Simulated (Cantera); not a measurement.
Input (Python, Cantera) and output of one run.

```python
import numpy as np
import cantera as ct

gas_names = """
    AL N2O O3 AL2O NO2
""".split()
cond_names = """
    ALN(s)
""".split()


# ... load() reads the species with a 1 bar reference pressure and builds the phases ...
species = {s.name: s for s in load("nasa_gas.yaml", gas_names) + load("nasa_condensed.yaml", cond_names)}
# Each term lists the table entries of one substance; the one whose range holds T is used.
reactions = {
    '6 Al(g) + 3 N2O(g) = O3(g) + 6 AlN':
        [(-6, ['AL']), (-3, ['N2O']), (1, ['O3']), (6, ['ALN(s)'])],
    '5 N2O(g) + 3 Al2O(g) = 4 NO2(g) + 6 AlN':
        [(-5, ['N2O']), (-3, ['AL2O']), (4, ['NO2']), (6, ['ALN(s)'])],
}


def pick(names, T):
    return next(species[n] for n in names if species[n].thermo.min_temp <= T <= species[n].thermo.max_temp)


results = []
for label, terms in reactions.items():
    print(label)
    print("     T/K   dH/kJ  dS/(J/K)   dG/kJ   log10 K")
    for T in [848, 898, 948, 998, 1048, 1098, 1148]:
        used = [(nu, pick(names, T)) for nu, names in terms]
        dH = sum(nu * s.thermo.h(T) for nu, s in used) / 1e6
        dS = sum(nu * s.thermo.s(T) for nu, s in used) / 1e3
        dG = dH - T * dS / 1e3
        logK = -dG * 1e6 / (ct.gas_constant * T * np.log(10))
        results.append((label, T, dH, dS, dG, logK, [s.name for _, s in used]))
        print(f"{T:8g} {dH:8.1f} {dS:8.1f} {dG:8.1f} {logK:8.2f}")
```

Result:

```
6 Al(g) + 3 N2O(g) = O3(g) + 6 AlN
     T/K   dH/kJ  dS/(J/K)   dG/kJ   log10 K
     848  -3972.3  -1262.2  -2901.9   178.75
     898  -3969.6  -1259.1  -2838.9   165.13
     948  -3966.8  -1256.1  -2776.0   152.95
     998  -3964.0  -1253.2  -2713.3   142.01
    1048  -3961.1  -1250.5  -2650.7   132.11
    1098  -3958.3  -1247.8  -2588.2   123.13
    1148  -3955.5  -1245.3  -2525.9   114.93
5 N2O(g) + 3 Al2O(g) = 4 NO2(g) + 6 AlN
     T/K   dH/kJ  dS/(J/K)   dG/kJ   log10 K
     848  -1731.6   -758.2  -1088.6    67.05
     898  -1729.5   -755.8  -1050.7    61.12
     948  -1727.3   -753.5  -1013.0    55.81
     998  -1725.1   -751.2   -975.4    51.05
    1048  -1722.8   -749.0   -937.9    46.75
    1098  -1720.5   -746.8   -900.5    42.84
    1148  -1718.2   -744.7   -863.2    39.28
```

Cantera with NASA thermochemical tables; ideal gases at 1 bar, condensed phases pure. Condensed species are held in their standard states even where they would react or evaporate.
